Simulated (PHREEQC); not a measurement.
Dissolve 43 mmol/kgw CuSO4, 6.5 mmol/kgw NaCl and 6.6 mmol/kgw H2SO4 at 25 °C. Closed to the air; pH follows from the charge balance.

Computed with PHREEQC (ion-association model, wateq4f.dat).

Give the saturation index SI = log(IAP/K) of Mirabilite (Na2SO4:10H2O), Chalcanthite (CuSO4:5H2O), Tenorite (CuO), before anything precipitates. Which could form?

Mirabilite -5.57; Chalcanthite -1.42; Tenorite -5.12. All of them are undersaturated. (pH 2.25.)
